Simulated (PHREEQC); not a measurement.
PHREEQC input (ion-association model, phreeqc.dat):

```
SOLUTION 1
  temp 25
  units mmol/kgw
  pH 7 charge
  N(5) 14
  Si 1
  C(4) 0.0043
END
```

Output (species under 1e-10 mol/kgw left out):

```
Initial solution 1.

-----------------------------Solution composition------------------------------

	Elements           Molality       Moles

	C(4)              4.300e-06   4.300e-06
	N(5)              1.400e-02   1.400e-02
	Si                1.000e-03   1.000e-03

----------------------------Description of solution----------------------------

                                       pH  =   1.899      Charge balance
                                       pe  =   4.000
    Specific Conductance (µS/cm,  25°C)  = 5430
                        Density (g/cm³)  =   0.99755
                               Volume (L)  =   1.00343
                        Activity of water  =   1.000
                 Ionic strength (mol/kgw)  =   1.400e-02
                       Mass of water (kg)  =   1.000e+00
                 Total alkalinity (eq/kg)  =  -1.400e-02
                       Total CO2 (mol/kg)  =   4.300e-06
                       Temperature (°C)  =  25.00
                  Electrical balance (eq)  =   7.963e-15
 Percent error, 100*(Cat-|An|)/(Cat+|An|)  =   0.00
                               Iterations  =   9
                                  Total H  = 1.110304e+02
                                  Total O  = 5.555223e+01

----------------------------Distribution of species----------------------------

                                               Log       Log       Log    mole V
   Species          Molality    Activity  Molality  Activity     Gamma  cm³/mol

   H+              1.400e-02   1.263e-02    -1.854    -1.899    -0.045      0.00
   H2O             5.551e+01   9.995e-01     1.744    -0.000     0.000     18.07
C(4)          4.300e-06
   CO2             4.300e-06   4.314e-06    -5.367    -5.365     0.001     34.43
   HCO3-           1.703e-10   1.518e-10    -9.769    -9.819    -0.050     24.80
N(5)          1.400e-02
   NO3-            1.400e-02   1.236e-02    -1.854    -1.908    -0.054     29.57
Si            1.000e-03
   H4SiO4          1.000e-03   1.003e-03    -3.000    -2.999     0.001     52.08

------------------------------Saturation indices-------------------------------

  Phase               SI** log IAP   log K(298 K,   1 atm)

  Chalcedony        0.55     -3.00   -3.55  SiO2
  CO2(g)           -3.90     -5.37   -1.47  CO2
  H2(g)           -11.85    -14.95   -3.10  H2
  H2O(g)           -1.50     -0.00    1.50  H2O
  O2(g)           -59.59    -62.49   -2.89  O2
  Quartz            0.98     -3.00   -3.98  SiO2
  SiO2(a)          -0.29     -3.00   -2.71  SiO2

**For a gas, SI = log10(fugacity). Fugacity = pressure * phi / 1 atm.
  For ideal gases, phi = 1.
```

No solid was allowed to form. Examples of supersaturated solids here: Quartz (slow to form), Chalcedony (slow to form). Others may be too. Complexes and solids missing from the database can't appear. Rows of some solids may be left out of the saturation table. The pe isn't typed and stays at its default of 4, so the indices of metals, sulfur and redox gases mean little.
